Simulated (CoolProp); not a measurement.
Acetone at 507.24 K and 0.655 MPa is throttled through a valve to 0.265 MPa with no heat exchange. Each further row changes one setting.

The numbers come from the reference Helmholtz-energy equation of state, Lemmon 2006 in CoolProp. It is a short technical equation, of lower accuracy than the large ones.

| case | temperature change (K) | final density (kg/m³) |
|---|---|---|
| as stated | -4.7 | (withheld) |
| outlet pressure 0.0795 MPa | (withheld) | (withheld) |
| outlet pressure 0.345 MPa | (withheld) | (withheld) |

Question: What belongs in the gaps?

Answer: 
- as stated, final density (kg/m³): 3.77
- outlet pressure 0.0795 MPa, temperature change (K): -7.0
- outlet pressure 0.0795 MPa, final density (kg/m³): 1.12
- outlet pressure 0.345 MPa, temperature change (K): -3.7
- outlet pressure 0.345 MPa, final density (kg/m³): 4.94
